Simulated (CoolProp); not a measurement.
The fluid at 293.15 K and 1.79 MPa is throttled through a valve to 0.841 MPa with no heat exchange. The same conditions are run with several fluids, on thermodynamics alone (safety and materials aside).

Model: reference Helmholtz-energy equation of state of each fluid (fluoroethane (R161): Wu 2012; isobutane: Bücker 2006; R1234ze(Z): Akasaka 2019; R507A: Lemmon 2003; n-decane: Lemmon 2006), in CoolProp. Blends and air are pseudo-pure fits.

Rank fluoroethane (R161), isobutane, R1234ze(Z), R507A, n-decane by temperature change (K), highest first.

n-decane (+0.4), isobutane (+0.3), R1234ze(Z) (+0.2), fluoroethane (R161) (+0.1), R507A (-10.2)

```json
[
 {"fluid": "fluoroethane (R161)", "final phase": "liquid", "final density (kg/m³)": "721"},
 {"fluid": "isobutane", "final phase": "liquid", "final density (kg/m³)": "558"},
 {"fluid": "R1234ze(Z)", "final phase": "liquid", "final density (kg/m³)": "1240"},
 {"fluid": "R507A", "final phase": "two-phase, vapour fraction 0.096", "final density (kg/m³)": "333"},
 {"fluid": "n-decane", "final phase": "liquid", "final density (kg/m³)": "731"}
]
```
